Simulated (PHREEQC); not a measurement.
1.4 g of hydrous ferric oxide (600 m²/g; 0.2 weak and 0.005 strong sites per Fe, Dzombak-Morel constants, diffuse double layer) in 1 kg of water with 0.1 mol/kgw of an inert sodium salt and 1.7e-05 mol/kgw NaAsO2 and 1.6e-05 mol/kgw NaF, at 25 °C; the pH is set by adding NaOH or the inert anion's acid. No oxygen is let in. No CO2 enters from the air. Precipitation was switched off in this run.

The series has 17 steps of pH, from 3 to 11.

All values are PHREEQC results (ion-association model, wateq4f.dat), not measurements.

Problem. Near which pH is half of the F sorbed, and on which side is more sorbed?

Solution. Near pH 6.7, with more sorbed at lower pH.

The oxide is taken as insoluble; below pH 4 it would dissolve.
